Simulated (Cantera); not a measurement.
Feed: 1 mol CHF₃, 0.029 mol Si, equilibrated at 1050 K and 100000 Pa.

Method: chemical equilibrium by Gibbs-energy minimisation in Cantera with the NASA 1993 tables (ideal gas, pure condensed phases). Candidate condensed phases: C, C₆H₆, C₇H₈, C₈H₁₈, Si, SiC; 113 gas species. Gases not in the tables: C₂F₆ and larger saturated fluorocarbons. The numbers say what is thermodynamically allowed, not how fast it happens.

Base state: HF 0.667, CF₄ 0.314, SiF₄ 0.0193, H₂F₂ 1.48e-5 (mole fractions); condensed: C(graphite).

What changes in the equilibrium state with this change: Si from 0.029 to 0.048 mol?


```tsv
species	before	after
HF	0.667	0.667
CF₄	0.314	0.301
SiF₄	0.0193	0.0320
H₂F₂	1.48e-5	1.48e-5
C(graphite), mol	0.529	0.548
```

What changes in the equilibrium state with this change: Si from 0.029 to 0.022 mol?


```
species            before    after
----------------  -------  -------
HF                  0.667    0.667
CF₄                 0.314    0.319
SiF₄               0.0193   0.0147
H₂F₂              1.48e-5  1.48e-5
C(graphite), mol    0.529    0.522
```
